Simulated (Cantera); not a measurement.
Predominance diagram of Ti at 1675 K against the partial pressures of O2 and CO (log10, bar). Cantera with NASA thermochemical tables; ideal gases at 1 bar, condensed phases pure. Candidates: Ti(β), TiC(s), TiO(s), TiO2(rutile), Ti2O3(s), Ti3O5(s), Ti4O7(s). Only these pure phases compete in this equilibrium. TiC, TiO: taken at fixed stoichiometry. Not in the tables: Magnéli phases beyond Ti4O7, TiC-TiO solid solutions.

```
log p(CO) \ log p(O2)
        columns: -15, -14.3, -13.6, -13, -12.3, -11.6, -10.9, -10.2, -9.5, -8.9, -8.2, -7.5, -6.8, -6.1, -5.5, -4.8, -4.1, -3.4, -2.7, -2, -1.4, -0.7, 0
      0  A A A B B C C C C C C C C D D D D D D D D D D
   -0.6  A A A B B C C C C C C C C C C D D D D D D D D
   -1.3  A A A B B C C C C C C C C C C C C D D D D D D
   -1.9  A A A B B C C C C C C C C C C C C C D D D D D
   -2.6  A A A B B C C C C C C C C C C C C C C C C D D
   -3.2  A A A B B C C C C C C C C C C C C C C C C C D
   -3.9  A A A B B C C C C C C C C C C C C C C C C C C
   -4.5  A A A B B C C C C C C C C C C C C C C C C C C
   -5.1  A A A B B C C C C C C C C C C C C C C C C C C
   -5.8  A A A B B C C C C C C C C C C C C C C C C C C
   -6.4  A A A B B C C C C C C C C C C C C C C C C C C
   -7.1  A A A B B C C C C C C C C C C C C C C C C C C
   -7.7  A A A B B C C C C C C C C C C C C C C C C C C
   -8.4  A A A B B C C C C C C C C C C C C C C C C C C
     -9  A A A B B C C C C C C C C C C C C C C C C C C
```

A: Ti3O5(s); B: Ti4O7(s); C: TiO2(rutile); D: out of reach (another gas would pass 10 bar, or a non-metal would condense).
